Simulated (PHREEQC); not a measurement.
PHREEQC input (ion-association model, wateq4f.dat):

```
SOLUTION 1
  temp 57
  units mmol/kgw
  pH 7 charge
  N(-3) 0.26
  C(4) 1.1
  Na 2.2
END
```

Output:

```
Initial solution 1.

-----------------------------Solution composition------------------------------

	Elements           Molality       Moles

	C(4)              1.100e-03   1.100e-03
	N(-3)             2.600e-04   2.600e-04
	Na                2.200e-03   2.200e-03

----------------------------Description of solution----------------------------

                                       pH  =   9.885      Charge balance
                                       pe  =   4.000
                        Activity of water  =   1.000
                 Ionic strength (mol/kgw)  =   2.561e-03
                       Mass of water (kg)  =   1.000e+00
                 Total alkalinity (eq/kg)  =   2.460e-03
                       Total CO2 (mol/kg)  =   1.100e-03
                       Temperature (°C)  =  57.00
                  Electrical balance (eq)  =  -3.346e-12
 Percent error, 100*(Cat-|An|)/(Cat+|An|)  =  -0.00
                               Iterations  =   7
                                  Total H  = 1.110145e+02
                                  Total O  = 5.551016e+01

----------------------------Distribution of species----------------------------

                                               Log       Log       Log    mole V
   Species          Molality    Activity  Molality  Activity     Gamma  cm³/mol

   OH-             6.435e-04   6.062e-04    -3.191    -3.217    -0.026     (0)
   H+              1.376e-10   1.302e-10    -9.861    -9.885    -0.024      0.00
   H2O             5.551e+01   9.999e-01     1.744    -0.000     0.000     18.30
C(4)          1.100e-03
   HCO3-           6.345e-04   5.988e-04    -3.198    -3.223    -0.025     (0)
   CO3-2           4.091e-04   3.245e-04    -3.388    -3.489    -0.101     (0)
   NaCO3-          5.560e-05   5.247e-05    -4.255    -4.280    -0.025     (0)
   NaHCO3          6.802e-07   6.806e-07    -6.167    -6.167     0.000     (0)
   CO2             1.511e-07   1.511e-07    -6.821    -6.821     0.000     (0)
H(0)          1.800e-31
   H2              8.998e-32   9.003e-32   -31.046   -31.046     0.000     (0)
N(-3)         2.600e-04
   NH3             2.520e-04   2.520e-04    -3.599    -3.599     0.000     (0)
   NH4+            8.004e-06   7.544e-06    -5.097    -5.122    -0.026     (0)
Na            2.200e-03
   Na+             2.144e-03   2.021e-03    -2.669    -2.694    -0.026     (0)
   NaCO3-          5.560e-05   5.247e-05    -4.255    -4.280    -0.025     (0)
   NaHCO3          6.802e-07   6.806e-07    -6.167    -6.167     0.000     (0)
O(0)          2.178e-21
   O2              1.089e-21   1.090e-21   -20.963   -20.963     0.000     (0)

------------------------------Saturation indices-------------------------------

  Phase               SI** log IAP   log K(330 K,   1 atm)

  CO2(g)           -5.06     -6.82   -1.76  CO2
  H2(g)           -27.77    -31.05   -3.27  H2
  H2O(g)           -0.76     -0.00    0.76  H2O
  Nahcolite        -5.63     -5.92   -0.28  NaHCO3
  Natron           -8.69     -8.88   -0.19  Na2CO3:10H2O
  NH3(g)           -4.79     -3.60    1.19  NH3
  O2(g)           -17.91    -20.96   -3.06  O2
  Thermonatrite    -8.80     -8.88   -0.07  Na2CO3:H2O
  Trona           -12.72    -14.79   -2.07  NaHCO3:Na2CO3:2H2O

**For a gas, SI = log10(fugacity). Fugacity = pressure * phi / 1 atm.
  For ideal gases, phi = 1.
```

Precipitation was switched off in this run. At this temperature some constants are extrapolated from 25 °C, and those without enthalpy data are left unchanged. Rows of some solids may be left out of the saturation table. The pe isn't typed and stays at its default of 4, so the indices of metals, sulfur and redox gases mean little. Solids whose constants lack an enthalpy keep their 25 °C log K in the table.
